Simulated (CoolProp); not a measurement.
The fluid at 298.15 K and 0.376 MPa (stagnation) flows isentropically through a choked orifice. The same conditions are run with several fluids, on thermodynamics alone (safety and materials aside).

Model: reference Helmholtz-energy equation of state of each fluid (R507A: Lemmon 2003; R1234yf: Lemmon 2022; CHF3 (R23): Penoncello 2003; sulfur hexafluoride: Guder 2009; fluoroethane (R161): Wu 2012), in CoolProp. Blends and air are pseudo-pure fits.

```tsv
fluid	throat to inlet pressure ratio	mass flux (kg/(m² s))	throat temperature (K)
R507A	0.587	1530	281.4
R1234yf	0.595	1640	283.9
CHF3 (R23)	0.564	1310	270.2
sulfur hexafluoride	0.589	1840	283.9
fluoroethane (R161)	0.573	1090	273.7
```
